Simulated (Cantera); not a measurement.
A freely propagating, adiabatic, planar premixed flame of C2H6 : O2 : N2 = 1 : 4.73 : 17.8 (molar parts), equivalence ratio 0.74, unburnt at 350 K and 0.133 bar; mixture-averaged transport, grid criteria slope 0.08 and curve 0.16, no radiation.

Model: GRI-Mech 3.0 (53 species, 325 reactions), integrated in Cantera. Burning velocities carry a grid error of a few per cent, more on coarse grids.

Problem. Predict: laminar burning velocity; thermal thickness; peak x(H2); peak x(H2O2); peak x(H).

Solution. 
* **laminar burning velocity**: 55.4 cm/s
* **thermal thickness**: 2.46 mm
* **peak x(H2)**: 0.0128
* **peak x(H2O2)**: 3.12e-5
* **peak x(H)**: 0.00790
